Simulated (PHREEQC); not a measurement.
## Metal-bearing waste water (model solution)

Make-up at 50 °C: 0.021 mol FeSO4 and 0.11 mol NaH2PO4 per kg of water. Closed to the air; pH follows from the charge balance.

Computed with PHREEQC (ion-association model, wateq4f.dat).

Problem. Give the saturation index SI = log(IAP/K) of Melanterite (FeSO4:7H2O), Mirabilite (Na2SO4:10H2O), before anything precipitates. Which could form?

Solution. Melanterite -3.71; Mirabilite -4.45. All of them are undersaturated. (pH 4.40.)

H3PO4, which wateq4f.dat lacks, is added to it with the constant of phreeqc.dat. At this temperature some constants are extrapolated from 25 °C, and those without enthalpy data are left unchanged.

A positive SI says that a solid can form, not how fast.
